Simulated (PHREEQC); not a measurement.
Part of a PHREEQC output (ion-association model, phreeqc.dat) (species under 1e-09 mol/kgw left out):

```
Initial solution 1.

-----------------------------Solution composition------------------------------

	Elements           Molality       Moles

	B                 1.600e-01   1.600e-01
	Cl                8.500e-03   8.500e-03
	Na                8.850e-02   8.850e-02
	P                 1.800e-01   1.800e-01

----------------------------Description of solution----------------------------

                                       pH  =   2.060      Charge balance
                                       pe  =   4.000
    Specific Conductance (µS/cm,  25°C)  = 9701
                        Density (g/cm³)  =   1.01299
                               Volume (L)  =   1.01658
                        Activity of water  =   0.992
                 Ionic strength (mol/kgw)  =   9.904e-02
                       Mass of water (kg)  =   1.000e+00
                 Total alkalinity (eq/kg)  =  -1.000e-01
                       Temperature (°C)  =  25.00
                  Electrical balance (eq)  =  -3.798e-16
 Percent error, 100*(Cat-|An|)/(Cat+|An|)  =  -0.00
                               Iterations  =  11
                                  Total H  = 1.119524e+02
                                  Total O  = 5.670622e+01

----------------------------Distribution of species----------------------------

                                               Log       Log       Log    mole V
   Species          Molality    Activity  Molality  Activity     Gamma  cm³/mol

   H+              1.054e-02   8.704e-03    -1.977    -2.060    -0.083      0.00
   H2O             5.551e+01   9.924e-01     1.744    -0.003     0.000     18.07
B             1.600e-01
   H3BO3           1.600e-01   1.637e-01    -0.796    -0.786     0.010     39.23
   H2BO3-          1.384e-08   1.082e-08    -7.859    -7.966    -0.107     (0)
Cl            8.500e-03
   Cl-             8.500e-03   6.522e-03    -2.071    -2.186    -0.115     18.34
Na            8.850e-02
   Na+             8.850e-02   6.953e-02    -1.053    -1.158    -0.105     -1.09
   NaHPO4-         8.756e-08   6.907e-08    -7.058    -7.161    -0.103     40.63
P             1.800e-01
   H2PO4-          9.054e-02   7.142e-02    -1.043    -1.146    -0.103     33.59
   H3PO4           8.946e-02   9.152e-02    -1.048    -1.038     0.010     47.41
   HPO4-2          1.350e-06   5.095e-07    -5.870    -6.293    -0.423      7.78
   NaHPO4-         8.756e-08   6.907e-08    -7.058    -7.161    -0.103     40.63

------------------------------Saturation indices-------------------------------

  Phase               SI** log IAP   log K(298 K,   1 atm)

  H2(g)           -12.17    -15.27   -3.10  H2
  H2O(g)           -1.51     -0.00    1.50  H2O
  Halite           -4.91     -3.34    1.57  NaCl
  O2(g)           -58.95    -61.85   -2.89  O2

**For a gas, SI = log10(fugacity). Fugacity = pressure * phi / 1 atm.
  For ideal gases, phi = 1.
```

Question: What share of the P does its main species hold, and what mean charge does dissolved P carry?

Answer: H2PO4- holds 50 % of the P; over all its species the charge per P is -0.50.

No solid was allowed to form. Rows of some solids may be left out of the saturation table. The pe isn't typed and stays at its default of 4, so the indices of metals, sulfur and redox gases mean little.
